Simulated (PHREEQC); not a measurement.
PHREEQC input (ion-association model, wateq4f.dat):

```
SOLUTION_MASTER_SPECIES
  Tma  Tma+  0  Tma  74.145  # tetramethylammonium, taken as a free cation
SOLUTION_SPECIES
  Tma+ = Tma+
    -log_k 0
    -gamma 4.0 0
SOLUTION 1
  temp 65
  units mol/kgw
  pH 7 charge
  Cl 0.0022
  Tma 0.0022
  C(4) 0.0086
  Li 0.0172
  Br 0.11
  N(-3) 0.11
END
```

Output:

```
Initial solution 1.

-----------------------------Solution composition------------------------------

	Elements           Molality       Moles

	Br                1.100e-01   1.100e-01
	C(4)              8.600e-03   8.600e-03
	Cl                2.200e-03   2.200e-03
	Li                1.720e-02   1.720e-02
	N(-3)             1.100e-01   1.100e-01
	Tma               2.200e-03   2.200e-03

----------------------------Description of solution----------------------------

                                       pH  =   7.252      Charge balance
                                       pe  =   4.000
                        Activity of water  =   0.996
                 Ionic strength (mol/kgw)  =   1.202e-01
                       Mass of water (kg)  =   1.000e+00
                 Total alkalinity (eq/kg)  =   1.720e-02
                       Total CO2 (mol/kg)  =   8.600e-03
                       Temperature (°C)  =  65.00
                  Electrical balance (eq)  =   4.738e-13
 Percent error, 100*(Cat-|An|)/(Cat+|An|)  =   0.00
                               Iterations  =   4
                                  Total H  = 1.114511e+02
                                  Total O  = 5.553136e+01

----------------------------Distribution of species----------------------------

                                               Log       Log       Log    mole V
   Species          Molality    Activity  Molality  Activity     Gamma  cm³/mol

   OH-             2.929e-06   2.142e-06    -5.533    -5.669    -0.136     (0)
   H+              6.940e-08   5.596e-08    -7.159    -7.252    -0.093      0.00
   H2O             5.551e+01   9.957e-01     1.744    -0.002     0.000     18.37
Br            1.100e-01
   Br-             1.100e-01   8.303e-02    -0.959    -1.081    -0.122     (0)
C(4)          8.600e-03
   HCO3-           7.921e-03   6.043e-03    -2.101    -2.219    -0.118     (0)
   CO2             6.557e-04   6.741e-04    -3.183    -3.171     0.012     (0)
   CO3-2           2.341e-05   7.929e-06    -4.631    -5.101    -0.470     (0)
Cl            2.200e-03
   Cl-             2.200e-03   1.615e-03    -2.658    -2.792    -0.134     (0)
H(0)          3.035e-26
   H2              1.518e-26   1.560e-26   -25.819   -25.807     0.012     (0)
Li            1.720e-02
   Li+             1.720e-02   1.327e-02    -1.764    -1.877    -0.113     (0)
N(-3)         1.100e-01
   NH4+            1.008e-01   7.606e-02    -0.997    -1.119    -0.122     (0)
   NH3             9.229e-03   9.229e-03    -2.035    -2.035     0.000     (0)
O(0)          7.960e-30
   O2              3.980e-30   4.092e-30   -29.400   -29.388     0.012     (0)
Tma           2.200e-03
   Tma+            2.200e-03   1.629e-03    -2.658    -2.788    -0.131     (0)

------------------------------Saturation indices-------------------------------

  Phase               SI** log IAP   log K(338 K,   1 atm)

  CO2(g)           -1.35     -3.17   -1.82  CO2
  H2(g)           -22.50    -25.81   -3.30  H2
  H2O(g)           -0.60     -0.00    0.60  H2O
  NH3(g)           -3.10     -2.03    1.06  NH3
  O2(g)           -26.31    -29.39   -3.08  O2

**For a gas, SI = log10(fugacity). Fugacity = pressure * phi / 1 atm.
  For ideal gases, phi = 1.
```

No solid was allowed to form. Species that the database lacks are ignored. (CH3)4N+ isn't in the database: it is added as a free cation with an ion size of 4 Å. Away from 25 °C the constants follow the database's enthalpies or fits; those with neither stay at their 25 °C values. Rows of some solids may be left out of the saturation table. The pe isn't typed and stays at its default of 4, so the indices of metals, sulfur and redox gases mean little. Solids whose constants lack an enthalpy keep their 25 °C log K in the table.
